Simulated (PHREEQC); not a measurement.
Part of a PHREEQC output (Pitzer model, pitzer.dat) (species under 1e-09 mol/kgw left out):

```
Initial solution 1.

-----------------------------Solution composition------------------------------

	Elements           Molality       Moles

	Cl                1.700e-03   1.700e-03
	Fe                7.600e-03   7.600e-03
	Mn                1.000e-04   1.000e-04
	S(6)              7.700e-03   7.700e-03

----------------------------Description of solution----------------------------

                                       pH  =   2.913      Charge balance
                                       pe  =   4.000
    Specific Conductance (µS/cm,   7°C)  = 1379
                        Density (g/cm³)  =   1.00117
                               Volume (L)  =   1.00006
                        Activity of water  =   1.000
                 Ionic strength (mol/kgw)  =   3.196e-02
                       Mass of water (kg)  =   1.000e+00
                 Total alkalinity (eq/kg)  =  -1.700e-03
                       Temperature (°C)  =   7.30
                  Electrical balance (eq)  =  -5.903e-13
 Percent error, 100*(Cat-|An|)/(Cat+|An|)  =  -0.00
                               Iterations  =  11
                         Gamma iterations  =   3
                      Osmotic coefficient  =   0.79445
                         Density of water  =   0.99989
                                  Total H  = 1.110141e+02
                                  Total O  = 5.553702e+01

----------------------------Distribution of species----------------------------

                                                    MacInnes  MacInnes
                                MacInnes       Log       Log       Log    mole V
   Species          Molality    Activity  Molality  Activity     Gamma  cm³/mol

   H+              1.432e-03   1.221e-03    -2.844    -2.913    -0.069      0.00
   H2O             5.551e+01   9.997e-01     1.744    -0.000     0.000     18.02
Cl            1.700e-03
   Cl-             1.700e-03   1.437e-03    -2.770    -2.843    -0.073     17.28
Fe            7.600e-03
   Fe+2            7.600e-03   3.546e-03    -2.119    -2.450    -0.331    -23.26
Mn            1.000e-04
   Mn+2            1.000e-04   4.686e-05    -4.000    -4.329    -0.329    -19.70
S(6)          7.700e-03
   SO4-2           7.432e-03   3.210e-03    -2.129    -2.493    -0.365     11.75
   HSO4-           2.679e-04   2.321e-04    -3.572    -3.634    -0.062     38.66

------------------------------Saturation indices-------------------------------

  Phase               SI** log IAP   log K(280 K,   1 atm)

  H2O(g)           -1.99     -0.00    1.99  H2O

**For a gas, SI = log10(fugacity). Fugacity = pressure * phi / 1 atm.
  For ideal gases, phi = 1.
```

Q: What share of the S does its main species hold, and what mean charge does dissolved S carry?

A: SO4-2 holds 97 % of the S; over all its species the charge per S is -1.97.

Precipitation was switched off in this run. Species that the database lacks are ignored. Away from 25 °C the constants follow the database's enthalpies or fits; those with neither stay at their 25 °C values. Rows of some solids may be left out of the saturation table. The pe isn't typed and stays at its default of 4, so the indices of metals, sulfur and redox gases mean little. Solids whose constants lack an enthalpy keep their 25 °C log K in the table.
